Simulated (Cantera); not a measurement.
Cantera with NASA thermochemical tables; ideal gases at 1 bar, condensed phases pure. Values are per mole of reaction as written; species without (g) are pure solids or liquids, kept so even where they would boil at 1 bar.

2 F(g) + H2(g) + PbCl2 = 2 HCl(g) + PbF2

```
T (K)  ΔH° (kJ)  ΔS° (J/K)  ΔG° (kJ)  log10 K   condensed phases
-----  --------  ---------  --------  -------  -----------------
573         [?]        [?]       [?]      [?]  PbCl2(s), PbF2(s)
723      -661.5     -102.8    -587.2    42.42  PbCl2(s), PbF2(s)
873         [?]        [?]       [?]      [?]  PbCl2(l), PbF2(s)
1023        [?]        [?]       [?]      [?]  PbCl2(l), PbF2(s)
1173     -677.7     -126.6    -529.2    23.56  PbCl2(l), PbF2(l)
1323     -679.2     -127.8    -510.1    20.14  PbCl2(l), PbF2(l)
1473        [?]        [?]       [?]      [?]  PbCl2(l), PbF2(l)
```

Problem. What belongs in the gaps?

Solution. 
- 573, ΔH° (kJ): -666.3
- 573, ΔS° (J/K): -110.2
- 573, ΔG° (kJ): -603.1
- 573, log10 K: 54.98
- 873, ΔH° (kJ): -683.8
- 873, ΔS° (J/K): -131.3
- 873, ΔG° (kJ): -569.1
- 873, log10 K: 34.05
- 1023, ΔH° (kJ): -688.5
- 1023, ΔS° (J/K): -136.3
- 1023, ΔG° (kJ): -549.0
- 1023, log10 K: 28.03
- 1473, ΔH° (kJ): -680.6
- 1473, ΔS° (J/K): -128.8
- 1473, ΔG° (kJ): -490.8
- 1473, log10 K: 17.40
